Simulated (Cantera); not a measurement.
Input (Python, Cantera):

```python
import numpy as np
import cantera as ct

gas = ct.Solution("gri30.yaml")
gas.TPX = 1398, 51000, {'C2H6': 0.0064, 'O2': 0.043, 'N2': 1}
reactor = ct.IdealGasConstPressureReactor(gas, energy="off", clone=False)
net = ct.ReactorNet([reactor])
net.rtol, net.atol = 1e-08, 1e-18
show = ['C2H6', 'O2', 'H2', 'NO2', 'OH', 'O']
times = np.geomspace(4e-06, 10, 12)

steps = ct.SolutionArray(gas, extra=["t"])
rows = []
print(f"{'t/s':>10s}{'T/K':>9s}{'P/Pa':>11s}" + "".join(f"{s:>11s}" for s in show))
for t in times:
    while net.time < t:
        t_next = net.step()
        steps.append(gas.state, t=t_next)
    rows.append([np.interp(t, steps.t, y) for y in (steps.T, steps.P, *steps(*show).X.T)])
    print(f"{t:10.3e}{rows[-1][0]:9.1f}{rows[-1][1]:11.4g}" + "".join(f"{x:11.3e}" for x in rows[-1][2:]))
rate = np.gradient(steps.T, steps.t)
print("integrator steps:", len(steps.t))
if steps.T.max() > steps.T[0] + 200:
    print(f"time of steepest temperature rise: {steps.t[rate.argmax()]:.4e} s")
gas.TPX = 1398, 51000, {'C2H6': 0.0064, 'O2': 0.043, 'N2': 1}
gas.equilibrate("TP")
print(f"equilibrium (TP): T = {gas.T:.1f} K  " + "  ".join(f"{s} {gas[s].X[0]:.3e}" for s in show))
```

It prints:

```
       t/s      T/K       P/Pa       C2H6         O2         H2        NO2         OH          O
 4.000e-06   1398.0    5.1e+04  6.097e-03  4.098e-02  1.757e-09  2.227e-26  2.234e-09  1.030e-09
 1.526e-05   1398.0    5.1e+04  6.091e-03  4.098e-02  6.263e-08  5.257e-23  2.959e-08  1.365e-08
 5.825e-05   1398.0    5.1e+04  6.061e-03  4.097e-02  4.887e-06  1.404e-18  6.985e-07  3.236e-07
 2.223e-04   1398.0    5.1e+04  4.321e-03  4.023e-02  8.088e-04  3.257e-12  4.083e-05  1.236e-05
 8.484e-04   1398.0    5.1e+04  4.515e-21  2.270e-02  8.290e-04  1.920e-10  8.702e-04  2.445e-03
 3.238e-03   1398.0    5.1e+04 -8.548e-25  1.989e-02  3.305e-04  1.080e-09  5.247e-04  7.394e-04
 1.236e-02   1398.0    5.1e+04  1.148e-24  1.957e-02  3.064e-05  5.234e-09  1.572e-04  6.447e-05
 4.715e-02   1398.0    5.1e+04  1.669e-30  1.956e-02  2.791e-06  9.805e-09  4.854e-05  5.998e-06
 1.799e-01   1398.0    5.1e+04 -1.191e-30  1.956e-02  3.771e-07  6.929e-09  1.822e-05  8.397e-07
 6.867e-01   1398.0    5.1e+04 -1.743e-29  1.957e-02  1.040e-07  5.539e-09  9.619e-06  2.342e-07
 2.620e+00   1398.0    5.1e+04  1.078e-33  1.957e-02  8.057e-08  5.620e-09  8.453e-06  1.809e-07
 1.000e+01   1398.0    5.1e+04  7.738e-40  1.957e-02  8.052e-08  5.625e-09  8.451e-06  1.808e-07
integrator steps: 2343
equilibrium (TP): T = 1398.0 K  C2H6 5.440e-60  O2 1.945e-02  H2 8.077e-08  NO2 3.899e-07  OH 8.438e-06  O 1.803e-07
```

Model: GRI-Mech 3.0 (53 species, 325 reactions), integrated in Cantera. The temperature is held fixed by assumption; the heat of reaction is taken as removed at once.
